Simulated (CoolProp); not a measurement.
The fluid at 487.75 K and 1.67 MPa is throttled through a valve to 0.0471 MPa with no heat exchange. The same conditions are run with several fluids, on thermodynamics alone (safety and materials aside).

Computed with CoolProp (reference Helmholtz-energy equation of state of each fluid (R404A: Lemmon 2003; 1-butene: Lemmon 2005; CF4 (R14): Platzer 1990; chloromethane (R40): Thol 2014; R143a: Lemmon and Jacobsen 2000)). The equations of Platzer and Polt are older, rougher fits. Blends and air are pseudo-pure fits.

Question: Rank R404A, 1-butene, CF4 (R14), chloromethane (R40), R143a by temperature change (K), highest first.

Answer: CF4 (R14) (-2.8), R404A (-6.6), R143a (-7.3), 1-butene (-9.9), chloromethane (R40) (-13.8)

```json
[
 {"fluid": "R404A", "final density (kg/m³)": "1.15"},
 {"fluid": "1-butene", "final density (kg/m³)": "0.667"},
 {"fluid": "CF4 (R14)", "final density (kg/m³)": "1.03"},
 {"fluid": "chloromethane (R40)", "final density (kg/m³)": "0.604"},
 {"fluid": "R143a", "final density (kg/m³)": "0.992"}
]
```
